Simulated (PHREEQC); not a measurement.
Part of a PHREEQC output (ion-association model, phreeqc.dat) (species under 1e-09 mol/kgw left out):

```
Initial solution 1.

-----------------------------Solution composition------------------------------

	Elements           Molality       Moles

	B                 1.100e-04   1.100e-04
	Cu(2)             4.700e-02   4.700e-02
	S(6)              4.700e-02   4.700e-02

----------------------------Description of solution----------------------------

                                       pH  =   4.378      Charge balance
                                       pe  =   4.000
    Specific Conductance (µS/cm,  50°C)  = 7790
                        Density (g/cm³)  =   0.99535
                               Volume (L)  =   1.01222
                        Activity of water  =   0.999
                 Ionic strength (mol/kgw)  =   1.037e-01
                       Mass of water (kg)  =   1.000e+00
                 Total alkalinity (eq/kg)  =  -6.008e-14
                       Temperature (°C)  =  50.00
                  Electrical balance (eq)  =  -1.167e-11
 Percent error, 100*(Cat-|An|)/(Cat+|An|)  =  -0.00
                               Iterations  =   8
                                  Total H  = 1.110130e+02
                                  Total O  = 5.569469e+01

----------------------------Distribution of species----------------------------

                                               Log       Log       Log    mole V
   Species          Molality    Activity  Molality  Activity     Gamma  cm³/mol

   H+              5.126e-05   4.189e-05    -4.290    -4.378    -0.088      0.00
   OH-             1.741e-09   1.305e-09    -8.759    -8.884    -0.125     -3.34
   H2O             5.551e+01   9.988e-01     1.744    -0.001     0.000     18.23
B             1.100e-04
   H3BO3           1.100e-04   1.127e-04    -3.959    -3.948     0.010     40.67
   H2BO3-          3.062e-09   2.358e-09    -8.514    -8.628    -0.114     (0)
Cu(2)         4.700e-02
   Cu+2            2.584e-02   9.844e-03    -1.588    -2.007    -0.419    -26.28
   CuSO4           2.102e-02   2.153e-02    -1.677    -1.667     0.010     15.38
   Cu2(OH)2+2      6.776e-05   2.381e-05    -4.169    -4.623    -0.454     (0)
   CuOH+           3.098e-06   2.347e-06    -5.509    -5.629    -0.120     (0)
   Cu(OH)2         1.142e-07   1.169e-07    -6.942    -6.932     0.010     (0)
S(6)          4.700e-02
   SO4-2           2.589e-02   9.134e-03    -1.587    -2.039    -0.453     17.45
   CuSO4           2.102e-02   2.153e-02    -1.677    -1.667     0.010     15.38
   HSO4-           8.760e-05   6.744e-05    -4.058    -4.171    -0.114     41.60

------------------------------Saturation indices-------------------------------

  Phase               SI** log IAP   log K(323 K,   1 atm)

  H2(g)           -16.87    -20.01   -3.14  H2
  H2O(g)           -0.92     -0.00    0.92  H2O
  O2(g)           -41.90    -44.93   -3.03  O2

**For a gas, SI = log10(fugacity). Fugacity = pressure * phi / 1 atm.
  For ideal gases, phi = 1.
```

Task: What share of the S does its main species hold, and what mean charge does dissolved S carry?

Result: SO4-2 holds 55 % of the S; over all its species the charge per S is -1.10.

No solid was allowed to form. Species that the database lacks are ignored. Away from 25 °C the constants follow the database's enthalpies or fits; those with neither stay at their 25 °C values. Rows of some solids may be left out of the saturation table. The pe isn't typed and stays at its default of 4, so the indices of metals, sulfur and redox gases mean little. Solids whose constants lack an enthalpy keep their 25 °C log K in the table.
